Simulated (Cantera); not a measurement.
## Reactions in the system C-O-Ti

Standard-state values (1 bar) from the NASA 1993 polynomials, evaluated with Cantera. Values are per mole of reaction as written; species without (g) are pure solids or liquids, kept so even where they would boil at 1 bar. TiC, TiO: taken at fixed stoichiometry.

O(g) + TiC → CO(g) + Ti

```
T (K)  ΔH° (kJ)  ΔS° (J/K)  ΔG° (kJ)  log10 K  condensed phases
-----  --------  ---------  --------  -------  ----------------
300      -175.6       43.1    -188.5    32.82     TiC(s), Ti(α)
1650     -181.8       34.0    -237.9     7.53     TiC(s), Ti(β)
1675     -181.9       33.9    -238.7     7.45     TiC(s), Ti(β)
1700     -182.1       33.8    -239.6     7.36     TiC(s), Ti(β)
1725     -182.2       33.8    -240.4     7.28     TiC(s), Ti(β)
1750     -182.3       33.7    -241.3     7.20     TiC(s), Ti(β)
1775     -182.5       33.6    -242.1     7.12     TiC(s), Ti(β)
```

Ti₃O₅ → 3 TiO + 2 O(g)

```tsv
T (K)	ΔH° (kJ)	ΔS° (J/K)	ΔG° (kJ)	log10 K
300	1329.5	297.2	1240.4	-215.97
1650	1339.8	288.0	864.7	-27.37
1675	1340.2	288.1	857.5	-26.74
1700	1340.5	288.3	850.3	-26.13
1725	1340.8	288.5	843.1	-25.53
1750	1341.1	288.7	835.9	-24.95
1775	1341.4	288.9	828.7	-24.39
```

O₃(g) + 3 TiO(g) → 3 TiO₂

```csv
T (K),ΔH° (kJ),ΔS° (J/K),ΔG° (kJ),log10 K
300,-3139.2,-788.3,-2902.7,505.40
1650,-3066.9,-702.4,-1908.0,60.40
1675,-3065.5,-701.5,-1890.4,58.95
1700,-3064.0,-700.7,-1872.9,57.55
1725,-3062.6,-699.9,-1855.4,56.18
1750,-3061.2,-699.0,-1837.9,54.86
1775,-3059.8,-698.3,-1820.4,53.57
```
